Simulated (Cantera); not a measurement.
A perfectly stirred reactor is fed with C2H6 : O2 : N2 = 1 : 2.06 : 7.21 (molar parts), equivalence ratio 1.7, at 750 Torr; it is adiabatic with a 648 K inlet, and is followed from long to short residence time, starting on the burning branch (τ in s: 0.074, 0.032, 0.014, 0.006, 0.0026, 0.0011, 0.00049, 0.00021, 9.2e-05, 4e-05, 1.7e-05, 7.5e-06).

Model: GRI-Mech 3.0 (53 species, 325 reactions), integrated in Cantera.

**Question.** What does this change do: pressure from 750 Torr to 5180 Torr?

**Answer.** 
```
quantity                                                                       before                               after
------------------------------------------------  -----------------------------------  ----------------------------------
blow-out, bracketed by the residence times tried  burning at 0.210 ms, out at 92.0 µs  burning at 92.0 µs, out at 40.0 µs
x(C2H6) at τ = 74.0 ms                                                        9.72e-7                             4.17e-7
x(O2) at τ = 74.0 ms                                                          7.12e-5                             3.65e-5
x(CH2CO) at τ = 74.0 ms                                                       1.11e-6                             1.07e-6
x(H2O) at τ = 74.0 ms                                                           0.139                               0.140
x(CO2) at τ = 74.0 ms                                                          0.0342                              0.0343
x(C2H6) at τ = 0.490 ms                                                      0.000121                             6.06e-5
x(O2) at τ = 0.490 ms                                                         0.00462                             0.00291
x(CH2CO) at τ = 0.490 ms                                                      6.19e-5                             8.81e-5
x(H2O) at τ = 0.490 ms                                                          0.146                               0.154
x(CO2) at τ = 0.490 ms                                                         0.0331                              0.0380
```

**Question.** What does this change do: pressure from 750 Torr to 158 Torr?

**Answer.** 
```csv
quantity,before,after
"blow-out, bracketed by the residence times tried","burning at 0.210 ms, out at 92.0 µs","burning at 0.490 ms, out at 0.210 ms"
x(C2H6) at τ = 74.0 ms,9.72e-7,2.10e-6
x(O2) at τ = 74.0 ms,7.12e-5,0.000135
x(CH2CO) at τ = 74.0 ms,1.11e-6,6.25e-7
x(H2O) at τ = 74.0 ms,0.139,0.137
x(CO2) at τ = 74.0 ms,0.0342,0.0346
x(C2H6) at τ = 0.490 ms,0.000121,0.000660
x(O2) at τ = 0.490 ms,0.00462,0.0179
x(CH2CO) at τ = 0.490 ms,6.19e-5,0.000188
x(H2O) at τ = 0.490 ms,0.146,0.138
x(CO2) at τ = 0.490 ms,0.0331,0.0244
```
